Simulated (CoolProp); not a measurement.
The fluid at 252.02 K and 0.245 MPa flows at 0.29 m/s in a round tube of 1 mm bore and 0.25 µm roughness, fully developed (64/Re and Nu = 3.66 if laminar; Colebrook and Gnielinski if turbulent). The same conditions are run with several fluids, on thermodynamics alone (safety and materials aside).

The numbers come from the reference Helmholtz-energy equation of state of each fluid (R1234ze(E): Thol 2016; c-C4F8 (RC318): Platzer 1990; n-octane: Beckmüller 2019; R11: Jacobsen 1992; R142b: Lemmon 2006) in CoolProp. The equations of Platzer and Polt are older, rougher fits.

| fluid | Reynolds number | Darcy friction factor | pressure drop (Pa/m) | heat-transfer coefficient (W/(m² K)) | mass flow (kg/h) |
|---|---|---|---|---|---|
| R1234ze(E) | 1110 | 0.0576 | 3150 | 333 | 1.07 |
| c-C4F8 (RC318) | 644 | 0.0993 | 6970 | 278 | 1.37 |
| n-octane | 211 | 0.304 | 9400 | 512 | 0.603 |
| R11 | 627 | 0.102 | 6790 | 368 | 1.30 |
| R142b | 901 | 0.0710 | 3640 | 362 | 1.00 |

Transport values come from each fluid's own correlations; those of R1234ze(E), c-C4F8 (RC318), R11, R142b are estimates that may be off by 10 % or more.
